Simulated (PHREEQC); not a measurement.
A solution holds 4.8 mmol/kgw Al2(SO4)3, 4.1 mmol/kgw CuCl2 and 1.2 mmol/kgw H2SO4, at 25 °C. Closed to the air; pH follows from the charge balance.

All values are PHREEQC results (ion-association model, wateq4f.dat), not measurements.

```json
[
 {"quantity": "pH", "before": "2.80", "after": "2.90"},
 {"quantity": "ionic strength (mol/kgw)", "before": "0.0370", "after": "0.0372"},
 {"quantity": "SO4-2 (mol/kgw)", "before": "0.00600", "after": "0.00605"},
 {"quantity": "Cu+2 (mol/kgw)", "before": "0.00309", "after": "0.00308"},
 {"quantity": "CuSO4 (mol/kgw)", "before": "0.000978", "after": "0.000981"},
 {"quantity": "HSO4- (mol/kgw)", "before": "0.000558", "after": "0.000440"},
 {"quantity": "SI of Chalcanthite (CuSO4:5H2O)", "before": "-2.68", "after": "-2.68"},
 {"quantity": "SI of Tenorite (CuO)", "before": "-4.82", "after": "-4.61"}
]
```

Task: Name the change that produced these shifts.
A) 0.00026 mol/kgw Sr(OH)2 added
B) temperature from 25 to 85 °C
C) temperature from 25 to 35 °C
D) Al2(SO4)3 replaced by CaSO4 at the same molality
E) Al2(SO4)3 from 0.0048 to 0.024 mol/kgw

Result: A, 0.00026 mol/kgw Sr(OH)2 added

No solid was allowed to form. Some of these states are supersaturated (in Celestite, for instance).
